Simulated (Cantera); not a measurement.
An adiabatic, constant-volume homogeneous reactor starts with 10.8 % CH4, 7.99 % CO, 17.1 % O2, 64.1 % N2, at 1450 K and 260000 Pa.

Model: GRI-Mech 3.0 (53 species, 325 reactions), integrated in Cantera. Above 3000 K some thermodynamic fits are extrapolated.

### Question
Predict: time of steepest temperature rise; temperature at 0.100 s; equilibrium temperature; x(CO) at 0.100 s; x(O2) at 0.100 s; x(CH2O) at 0.100 s; x(H2O2) at 0.100 s; x(NO2) at 0.100 s.

### Answer
```
Item                                                                Result
---------------------------------  ---------------------------------------
time of steepest temperature rise                                  1.27 ms
temperature at 0.100 s                                              2989 K
equilibrium temperature                                             2989 K
x(CO) at 0.100 s                       0.125 (gas-phase equilibrium 0.125)
x(O2) at 0.100 s                   0.00292 (gas-phase equilibrium 0.00292)
x(CH2O) at 0.100 s                 1.38e-8 (gas-phase equilibrium 1.38e-8)
x(H2O2) at 0.100 s                 3.10e-7 (gas-phase equilibrium 3.10e-7)
x(NO2) at 0.100 s                  7.97e-7 (gas-phase equilibrium 7.97e-7)
```
